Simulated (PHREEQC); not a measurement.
CaCl2 is added in steps, without added water, to 1 kg of water holding 0.2 mol/kgw KH2PO4, 0.00049 mol/kgw HNO3 and 0.00051 mol/kgw H4SiO4, at 33 °C. Oxygen is held at 0.21 atm. CO2 from the air is kept out. The run lets Portlandite, Hydroxyapatite, Chalcedony precipitate or redissolve, and no other solid.

Base run: PHREEQC, ion-association model, wateq4f.dat. Each further column changes one thing. The table gives pH.

```csv
CaCl2 added (mol),base,HNO3 left out,KH2PO4 left out,temperature from 33 to 85 °C,no solid may form
0,4.30,4.41,3.32,?,4.30
0.03,4.21,4.31,3.39,?,4.21
0.075,4.11,4.20,3.41,?,4.11
0.12,4.04,4.13,3.42,?,4.04
0.15,4.00,4.09,3.43,?,4.00
0.18,3.96,4.06,3.43,3.71,3.96
0.225,3.91,4.01,3.43,?,3.91
0.27,3.87,3.98,3.44,3.60,3.87
0.3,3.85,3.96,3.44,3.58,3.85
```

Task: What belongs in the gaps?

Result: 
- 0, temperature from 33 to 85 °C: 4.36
- 0.03, temperature from 33 to 85 °C: 4.25
- 0.075, temperature from 33 to 85 °C: 3.97
- 0.12, temperature from 33 to 85 °C: 3.83
- 0.15, temperature from 33 to 85 °C: 3.76
- 0.225, temperature from 33 to 85 °C: 3.65

The ionic strength passes 0.7 mol/kgw, the rough limit of the ion-association models, in part of: base; HNO3 left out; KH2PO4 left out; temperature from 33 to 85 °C; no solid may form. H3PO4, which wateq4f.dat lacks, is added to it with the constant of phreeqc.dat. Away from 25 °C the constants follow the database's enthalpies or fits; those with neither stay at their 25 °C values. In at least one series the solution becomes supersaturated in solids that the run did not let form, among them Chalcedony. Solids allowed in the column 'KH2PO4 left out': Portlandite, Chalcedony.
